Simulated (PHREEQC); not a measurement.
PHREEQC input (ion-association model, wateq4f.dat):

```
SOLUTION 1
  temp 25
  units mol/kgw
  pH 7 charge
  B 0.034
  F 0.136
  Cu(2) 0.017
END
```

Output (species under 1e-10 mol/kgw left out):

```
Initial solution 1.

-----------------------------Solution composition------------------------------

	Elements           Molality       Moles

	B                 3.400e-02   3.400e-02
	Cu(2)             1.700e-02   1.700e-02
	F                 1.360e-01   1.360e-01

----------------------------Description of solution----------------------------

                                       pH  =   2.802      Charge balance
                                       pe  =   4.000
                        Activity of water  =   0.999
                 Ionic strength (mol/kgw)  =   5.207e-02
                       Mass of water (kg)  =   1.000e+00
                 Total alkalinity (eq/kg)  =  -1.020e-01
                       Temperature (°C)  =  25.00
                  Electrical balance (eq)  =  -1.783e-16
 Percent error, 100*(Cat-|An|)/(Cat+|An|)  =  -0.00
                               Iterations  =   9
                                  Total H  = 1.110268e+02
                                  Total O  = 5.551342e+01

----------------------------Distribution of species----------------------------

                                               Log       Log       Log    mole V
   Species          Molality    Activity  Molality  Activity     Gamma  cm³/mol

   H+              1.849e-03   1.576e-03    -2.733    -2.802    -0.069      0.00
   H2O             5.551e+01   9.990e-01     1.744    -0.000     0.000     18.07
B             3.400e-02
   BF4-            3.001e-02   2.394e-02    -1.523    -1.621    -0.098     (0)
   BF3OH-          2.113e-03   1.686e-03    -2.675    -2.773    -0.098     (0)
   H3BO3           1.327e-03   1.343e-03    -2.877    -2.872     0.005     (0)
   BF2(OH)2-       5.529e-04   4.412e-04    -3.257    -3.355    -0.098     (0)
   BF(OH)3-        1.480e-06   1.181e-06    -5.830    -5.928    -0.098     (0)
   H2BO3-          6.145e-10   4.904e-10    -9.211    -9.309    -0.098     (0)
Cu(2)         1.700e-02
   Cu+2            1.661e-02   7.930e-03    -1.780    -2.101    -0.321     (0)
   CuF+            3.894e-04   3.188e-04    -3.410    -3.496    -0.087     (0)
   CuOH+           6.178e-08   5.027e-08    -7.209    -7.299    -0.090     (0)
   Cu2(OH)2+2      2.459e-09   1.106e-09    -8.609    -8.956    -0.347     (0)
F             1.360e-01
   BF4-            3.001e-02   2.394e-02    -1.523    -1.621    -0.098     (0)
   HF              5.160e-03   5.222e-03    -2.287    -2.282     0.005     (0)
   F-              2.732e-03   2.210e-03    -2.564    -2.656    -0.092     (0)
   BF3OH-          2.113e-03   1.686e-03    -2.675    -2.773    -0.098     (0)
   BF2(OH)2-       5.529e-04   4.412e-04    -3.257    -3.355    -0.098     (0)
   CuF+            3.894e-04   3.188e-04    -3.410    -3.496    -0.087     (0)
   H2F2            7.022e-05   7.106e-05    -4.154    -4.148     0.005     (0)
   HF2-            5.474e-05   4.427e-05    -4.262    -4.354    -0.092     (0)
   BF(OH)3-        1.480e-06   1.181e-06    -5.830    -5.928    -0.098     (0)

------------------------------Saturation indices-------------------------------

  Phase               SI** log IAP   log K(298 K,   1 atm)

  Cu(OH)2          -5.14      3.50    8.64  Cu(OH)2
  CuF2             -6.79     -7.41   -0.62  CuF2
  CuF2:2H2O        -2.86     -7.41   -4.55  CuF2:2H2O
  H2(g)           -13.60    -16.75   -3.15  H2
  H2O(g)           -1.51     -0.00    1.51  H2O
  O2(g)           -55.98    -58.87   -2.89  O2
  Tenorite         -4.12      3.50    7.62  CuO

**For a gas, SI = log10(fugacity). Fugacity = pressure * phi / 1 atm.
  For ideal gases, phi = 1.
```

Precipitation was switched off in this run. Species that the database lacks are ignored. Real BF4- forms and hydrolyses slowly; the run takes it at equilibrium. Rows of some solids may be left out of the saturation table. The pe isn't typed and stays at its default of 4, so the indices of metals, sulfur and redox gases mean little.
